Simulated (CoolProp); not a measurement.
A single-stage vapour-compression cycle with the fluid: evaporating at 254.15 K (dew point), condensing at 312.15 K (bubble point), superheat 2 K, subcooling 8 K, compressor efficiency 0.6, no pressure losses. The same conditions are run with several fluids, on thermodynamics alone (safety and materials aside).

Values from CoolProp's reference Helmholtz-energy equation of state of each fluid (R152A: Outcalt 1996; R1336mzz(E): Akasaka 2023; R410A: Lemmon 2003; R11: Jacobsen 1992; CF3OCH3 (HFE-143m): Akasaka 2012; R21: Platzer 1990). The equations of Platzer and Polt are older, rougher fits. Blends and air are pseudo-pure fits.

Task: Rank R152A, R1336mzz(E), R410A, R11, CF3OCH3 (HFE-143m), R21 by cooling COP, highest first.

Result: R11 (2.30), R21 (2.28), R152A (2.18), CF3OCH3 (HFE-143m) (2.09), R1336mzz(E) (2.06), R410A (2.00)

```
fluid               pressure ratio  discharge temperature (K)  refrigerating effect (kJ/kg)  volumetric capacity (kJ/m³)
------------------  --------------  -------------------------  ----------------------------  ---------------------------
R152A                         7.03                      369.4                           241                          989
R1336mzz(E)                   10.5                      326.1                           107                          248
R410A                         5.71                      370.3                           167                         2630
R11                           10.2                      372.9                           154                          166
CF3OCH3 (HFE-143m)            6.88                      340.9                           142                          871
R21                           9.58                      403.3                           203                          299
```
